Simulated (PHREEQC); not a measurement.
Part of a PHREEQC output (ion-association model, phreeqc.dat) (species under 1e-09 mol/kgw left out):

```
Initial solution 1.

-----------------------------Solution composition------------------------------

	Elements           Molality       Moles

	Li                1.480e-04   1.480e-04
	S(6)              2.607e-02   2.607e-02

----------------------------Description of solution----------------------------

                                       pH  =   1.509      Charge balance
                                       pe  =   4.000
    Specific Conductance (µS/cm,  20°C)  = 11559
                        Density (g/cm³)  =   0.99997
                               Volume (L)  =   1.00258
                        Activity of water  =   0.999
                 Ionic strength (mol/kgw)  =   4.650e-02
                       Mass of water (kg)  =   1.000e+00
                 Total alkalinity (eq/kg)  =  -5.200e-02
                       Temperature (°C)  =  20.00
                  Electrical balance (eq)  =   4.527e-13
 Percent error, 100*(Cat-|An|)/(Cat+|An|)  =   0.00
                               Iterations  =   9
                                  Total H  = 1.110644e+02
                                  Total O  = 5.561051e+01

----------------------------Distribution of species----------------------------

                                               Log       Log       Log    mole V
   Species          Molality    Activity  Molality  Activity     Gamma  cm³/mol

   H+              3.614e-02   3.100e-02    -1.442    -1.509    -0.067      0.00
   H2O             5.551e+01   9.989e-01     1.744    -0.000     0.000     18.05
Li            1.480e-04
   Li+             1.449e-04   1.215e-04    -3.839    -3.915    -0.077     -1.10
   LiSO4-          3.090e-06   2.567e-06    -5.510    -5.591    -0.081     (0)
S(6)          2.607e-02
   HSO4-           1.586e-02   1.311e-02    -1.800    -1.882    -0.083     40.07
   SO4-2           1.021e-02   4.841e-03    -1.991    -2.315    -0.324     14.46
   LiSO4-          3.090e-06   2.567e-06    -5.510    -5.591    -0.081     (0)

------------------------------Saturation indices-------------------------------

  Phase               SI** log IAP   log K(293 K,   1 atm)

  H2(g)           -11.06    -14.15   -3.09  H2
  H2O(g)           -1.63     -0.00    1.63  H2O
  O2(g)           -62.88    -65.73   -2.85  O2

**For a gas, SI = log10(fugacity). Fugacity = pressure * phi / 1 atm.
  For ideal gases, phi = 1.
```

### Question
What share of the S does its main species hold, and what mean charge does dissolved S carry?

### Answer
HSO4- holds 61 % of the S; over all its species the charge per S is -1.39.

Precipitation was switched off in this run. Rows of some solids may be left out of the saturation table. The pe isn't typed and stays at its default of 4, so the indices of metals, sulfur and redox gases mean little.
